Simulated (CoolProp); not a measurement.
A single-stage vapour-compression cycle with the fluid: evaporating at 293.15 K (dew point), condensing at 350.15 K (bubble point), superheat 2 K, subcooling 2 K, compressor efficiency 0.9, no pressure losses. The same conditions are run with several fluids, on thermodynamics alone (safety and materials aside).

The numbers come from the reference Helmholtz-energy equation of state of each fluid (R123: Younglove 1994; diethyl ether: Thol 2014; hydrogen sulfide: Lemmon 2006; chlorine: Thol 2021; fluoroethane (R161): Wu 2012; isobutane: Bücker 2006) in CoolProp.

```csv
fluid,cooling COP,pressure ratio,discharge temperature (K),refrigerating effect (kJ/kg),volumetric capacity (kJ/m³)
R123,3.65,5.99,350.2,117,571
diethyl ether,3.57,6.33,350.2,241,441
hydrogen sulfide,3.10,3.38,411.7,291,8580
chlorine,3.61,3.78,420.4,195,4220
fluoroethane (R161),3.16,3.84,372.8,214,3950
isobutane,3.21,4.18,350.1,194,1520
```

The compression ends wet for: R123; diethyl ether; isobutane.
